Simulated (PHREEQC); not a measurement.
PHREEQC input (ion-association model, wateq4f.dat):

```
SOLUTION 1
  temp 25
  units mol/kgw
  pH 7 charge
  F 0.155
  Si 0.013
  Cl 0.03
END
```

Output:

```
Initial solution 1.

-----------------------------Solution composition------------------------------

	Elements           Molality       Moles

	Cl                3.000e-02   3.000e-02
	F                 1.550e-01   1.550e-01
	Si                1.300e-02   1.300e-02

----------------------------Description of solution----------------------------

                                       pH  =   1.318      Charge balance
                                       pe  =   4.000
                        Activity of water  =   0.997
                 Ionic strength (mol/kgw)  =   7.027e-02
                       Mass of water (kg)  =   1.000e+00
                 Total alkalinity (eq/kg)  =  -1.850e-01
                       Temperature (°C)  =  25.00
                  Electrical balance (eq)  =   1.174e-11
 Percent error, 100*(Cat-|An|)/(Cat+|An|)  =   0.00
                               Iterations  =   9
                                  Total H  = 1.111454e+02
                                  Total O  = 5.550622e+01

----------------------------Distribution of species----------------------------

                                               Log       Log       Log    mole V
   Species          Molality    Activity  Molality  Activity     Gamma  cm³/mol

   H+              5.727e-02   4.810e-02    -1.242    -1.318    -0.076      0.00
   OH-             2.635e-13   2.075e-13   -12.579   -12.683    -0.104     (0)
   H2O             5.551e+01   9.971e-01     1.744    -0.001     0.000     18.07
Cl            3.000e-02
   Cl-             3.000e-02   2.369e-02    -1.523    -1.625    -0.103     (0)
F             1.550e-01
   HF              5.780e-02   5.875e-02    -1.238    -1.231     0.007     (0)
   SiF6-2          1.300e-02   5.460e-03    -1.886    -2.263    -0.377     (0)
   H2F2            8.849e-03   8.993e-03    -2.053    -2.046     0.007     (0)
   F-              1.034e-03   8.144e-04    -2.986    -3.089    -0.104     (0)
   HF2-            2.330e-04   1.836e-04    -3.633    -3.736    -0.104     (0)
H(0)          3.223e-14
   H2              1.611e-14   1.638e-14   -13.793   -13.786     0.007     (0)
O(0)          0.000e+00
   O2              0.000e+00   0.000e+00   -64.818   -64.811     0.007     (0)
Si            1.300e-02
   SiF6-2          1.300e-02   5.460e-03    -1.886    -2.263    -0.377     (0)
   H4SiO4          2.247e-09   2.284e-09    -8.648    -8.641     0.007     (0)
   H3SiO4-         8.820e-18   7.002e-18   -17.055   -17.155    -0.100     (0)
   H2SiO4-2        2.310e-29   9.903e-30   -28.636   -29.004    -0.368     (0)

------------------------------Saturation indices-------------------------------

  Phase               SI** log IAP   log K(298 K,   1 atm)

  Chalcedony       -5.09     -8.64   -3.55  SiO2
  Cristobalite     -5.05     -8.64   -3.59  SiO2
  H2(g)           -10.64    -13.79   -3.15  H2
  H2O(g)           -1.51     -0.00    1.51  H2O
  O2(g)           -61.92    -64.81   -2.89  O2
  Quartz           -4.66     -8.64   -3.98  SiO2
  Silicagel        -5.62     -8.64   -3.02  SiO2
  SiO2(a)          -5.93     -8.64   -2.71  SiO2

**For a gas, SI = log10(fugacity). Fugacity = pressure * phi / 1 atm.
  For ideal gases, phi = 1.
```

No solid was allowed to form. wateq4f.dat counts part of the HF as a dimer, H2F2, which phreeqc.dat doesn't know; its constant is uncertain. SiF6-2 is the database's only silicon fluoride. Rows of some solids may be left out of the saturation table. The pe isn't typed and stays at its default of 4, so the indices of metals, sulfur and redox gases mean little.
